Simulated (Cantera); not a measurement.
What does this Cantera script print?

```python
import numpy as np
import cantera as ct

gas_names = """
    C CCL CCL2 CCL3 CCL4 CH CHCL CHCL3 CH2 CH2CL2 CH3 CH3CL CH4 C2 C2CL2 C2CL4 C2CL6 C2H C2HCL
    C2H2,acetylene C2H2,vinylidene C2H3,vinyl C2H4 C2H5 C2H6 C3 C3H3,propargyl C3H4,allene C3H4,propyne
    C3H4,cyclo- C3H5,allyl C3H6,propylene C3H6,cyclo- C3H7,n-propyl C3H7,i-propyl C3H8 C4 C4H2
    C4H4,1,3-cyclo- C4H6,butadiene C4H6,2-butyne C4H6,cyclo- C4H8,1-butene C4H8,cis2-buten
    C4H8,tr2-butene C4H8,isobutene C4H8,cyclo- C4H9,n-butyl C4H9,i-butyl C4H9,s-butyl C4H9,t-butyl
    C4H10,isobutane C4H10,n-butane C5 C5H6,1,3cyclo- C5H8,cyclo- C5H10,1-pentene C5H10,cyclo-
    C5H11,pentyl C5H11,t-pentyl C5H12,n-pentane C5H12,i-pentane CH3C(CH3)2CH3 C6H2 C6H5,phenyl C6H6
    C6H10,cyclo- C6H12,1-hexene C6H12,cyclo- C6H13,n-hexyl C7H7,benzyl C7H8 C7H14,1-heptene
    C7H15,n-heptyl C7H16,n-heptane C8H8,styrene C8H10,ethylbenz C8H16,1-octene C8H17,n-octyl
    C8H18,isooctane C8H18,n-octane C9H19,n-nonyl C10H8,naphthale C10H21,n-decyl C12H9,o-bipheny
    C12H10,bipheny CL CL2 H HCL H2 Si SiC SiC2 SiC4H12 SiCL SiCL2 SiCL3 SiCL4 SiH SiHCL3 SiH2 SiH2CL2
    SiH3 SiH3CL SiH4 Si2 Si2C Si3
""".split()
cond_names = """
    C(gr) C6H6(L) C7H8(L) C8H18(L),n-octa Si(cr) Si(L) SiC(b)
""".split()


def load(file, names, dense=False):
    # The tables refer to 1 bar. Condensed volumes are neglected.
    table = {s.name: s for s in ct.Species.list_from_file(file)}
    out = []
    for n in names:
        d = dict(table[n].input_data)
        d["thermo"] = dict(d["thermo"], **{"reference-pressure": 1e5})
        if dense:
            d["equation-of-state"] = {"model": "constant-volume", "density": "1e6 g/cm^3"}
        out.append(ct.Species.from_dict(d))
    return out


gas = ct.Solution(thermo="ideal-gas", species=load("nasa_gas.yaml", gas_names))
cond = {s.name: ct.Solution(thermo="fixed-stoichiometry", species=[s], name=s.name)
        for s in load("nasa_condensed.yaml", cond_names, dense=True)}
atoms = {
    'SiHCl3': {'Si': 1, 'H': 1, 'CL': 3},
    'C2H4': {'C': 2, 'H': 4},
    'H2': {'H': 2},
    'CH4': {'C': 1, 'H': 4},
}
top_T = {'C(gr)': 4500, 'SiC(b)': 3050}  # K; cautious upper limits of use, not melting points


def equilibrate(T, P, feed):
    n = {}
    for name, mol in feed.items():
        for a, k in atoms[name].items():
            n[a] = n.get(a, 0.0) + k * mol
    gas.TPX = T, P, n
    mass = sum(n.values()) * gas.mean_molecular_weight
    gas.equilibrate("TP")
    valid = [c for c in cond.values() if c.min_temp <= T <= top_T.get(c.name, c.max_temp)]
    mix = ct.Mixture([(gas, mass / gas.mean_molecular_weight)] + [(c, 0.0) for c in valid])
    mix.T, mix.P = T, P
    mix.equilibrate("TP", solver="vcs", rtol=1e-11, max_steps=5000)
    return mix


results = []
feed = {'SiHCl3': 1, 'C2H4': 0.039, 'H2': 36, 'CH4': 0.02}  # mol
P = 13332.2  # Pa
for T in [1998, 2048, 2098, 2148, 2198, 2248, 2298, 2348, 2398]:
    mix = equilibrate(T, P, feed)
    results.append((T, P, feed, dict(zip(mix.species_names, mix.species_moles))))

top = {s: max(r[3][s] / sum(r[3][g] for g in gas_names) for r in results) for s in gas_names}
cols = sorted((s for s in top if top[s] > 0.0001), key=lambda s: -top[s])[:6]
seen = [c for c in cond_names if any(r[3].get(c, 0) > 1e-12 for r in results)]
print("log10 of partial pressures in bar; condensed amounts in mol")
print(f"{'T/K':>10s}" + "".join(f"{s[:9]:>10s}" for s in cols + seen))
for T, P, feed, n in results:
    ng = sum(n[g] for g in gas_names)
    print(f"{T:10.4g}" + "".join(f"{np.log10(max(n[s] / ng * P / 1e5, 1e-99)):10.3f}" for s in cols)
          + "".join(f"{n.get(c, 0):10.4g}" for c in seen))
```

Result:

```
log10 of partial pressures in bar; condensed amounts in mol
       T/K        H2       HCL         H        Si     SiCL2        CL     Si(L)    SiC(b)
      1998    -0.908    -2.100    -3.249    -4.371    -2.912    -4.569    0.5213    0.0974
      2048    -0.910    -2.097    -3.105    -4.122    -2.929    -4.423    0.5183   0.09683
      2098    -0.911    -2.094    -2.967    -3.884    -2.946    -4.284    0.5058   0.09571
      2148    -0.913    -2.093    -2.836    -3.658    -2.964    -4.152    0.4789   0.09355
      2198    -0.915    -2.092    -2.712    -3.442    -2.983    -4.027    0.4308   0.08949
      2248    -0.918    -2.093    -2.593    -3.236    -3.003    -3.908    0.3515   0.08203
      2298    -0.923    -2.096    -2.480    -3.038    -3.024    -3.795    0.2265   0.06858
      2348    -0.928    -2.100    -2.373    -2.850    -3.047    -3.689   0.03481   0.04476
      2398    -0.934    -2.089    -2.270    -2.773    -3.142    -3.571         0  0.005596
```

Equilibrium computed with Cantera from the NASA thermochemical tables; the gas is ideal and each condensed phase is pure. Mutual solubility and eutectic melting of coexisting phases are not modelled. The tables' values for SiCl, SiCl3 are old estimates; treat these amounts as uncertain. Gases not in the tables: Si2H6 and higher silanes.
